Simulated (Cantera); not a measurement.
Cantera run:

```python
import numpy as np
import cantera as ct

gas_names = """
    N
""".split()
cond_names = """
    TiC(s) TiC(L) C(gr) TiN(s) TiN(L) Ti(a) Ti(b) Ti(L)
""".split()


# ... load() reads the species with a 1 bar reference pressure and builds the phases ...
species = {s.name: s for s in load("nasa_gas.yaml", gas_names) + load("nasa_condensed.yaml", cond_names)}
# Each term lists the table entries of one substance; the one whose range holds T is used.
reactions = {
    'TiC + N(g) = C + TiN':
        [(-1, ['TiC(s)', 'TiC(L)']), (-1, ['N']), (1, ['C(gr)']), (1, ['TiN(s)', 'TiN(L)'])],
    'Ti + N(g) = TiN':
        [(-1, ['Ti(a)', 'Ti(b)', 'Ti(L)']), (-1, ['N']), (1, ['TiN(s)', 'TiN(L)'])],
}


def pick(names, T):
    return next(species[n] for n in names if species[n].thermo.min_temp <= T <= species[n].thermo.max_temp)


results = []
for label, terms in reactions.items():
    print(label)
    print("     T/K   dH/kJ  dS/(J/K)   dG/kJ   log10 K")
    for T in [2298, 2373, 2448, 2523, 2598, 2673, 2748, 2823, 2898, 2973]:
        used = [(nu, pick(names, T)) for nu, names in terms]
        dH = sum(nu * s.thermo.h(T) for nu, s in used) / 1e6
        dS = sum(nu * s.thermo.s(T) for nu, s in used) / 1e3
        dG = dH - T * dS / 1e3
        logK = -dG * 1e6 / (ct.gas_constant * T * np.log(10))
        results.append((label, T, dH, dS, dG, logK, [s.name for _, s in used]))
        print(f"{T:8g} {dH:8.1f} {dS:8.1f} {dG:8.1f} {logK:8.2f}")
```

Output:

```
TiC + N(g) = C + TiN
     T/K   dH/kJ  dS/(J/K)   dG/kJ   log10 K
    2298   -621.8   -142.1   -295.3     6.71
    2373   -621.3   -141.9   -284.7     6.27
    2448   -620.8   -141.7   -274.1     5.85
    2523   -620.4   -141.5   -263.4     5.45
    2598   -619.9   -141.3   -252.8     5.08
    2673   -619.4   -141.1   -242.2     4.73
    2748   -618.9   -140.9   -231.7     4.40
    2823   -618.4   -140.8   -221.1     4.09
    2898   -618.0   -140.6   -210.6     3.80
    2973   -617.5   -140.4   -200.0     3.51
Ti + N(g) = TiN
     T/K   dH/kJ  dS/(J/K)   dG/kJ   log10 K
    2298   -831.1   -167.8   -445.4    10.12
    2373   -831.4   -168.0   -432.8     9.53
    2448   -831.6   -168.0   -420.2     8.97
    2523   -831.8   -168.1   -407.6     8.44
    2598   -831.9   -168.2   -395.0     7.94
    2673   -832.0   -168.2   -382.4     7.47
    2748   -832.0   -168.2   -369.8     7.03
    2823   -831.9   -168.2   -357.2     6.61
    2898   -831.8   -168.1   -344.6     6.21
    2973   -831.7   -168.1   -332.0     5.83
```

Source: NASA polynomial tables (part measured, part estimated), evaluated in Cantera. TiN, TiC: taken at fixed stoichiometry. Condensed species are held in their standard states even where they would react or evaporate.
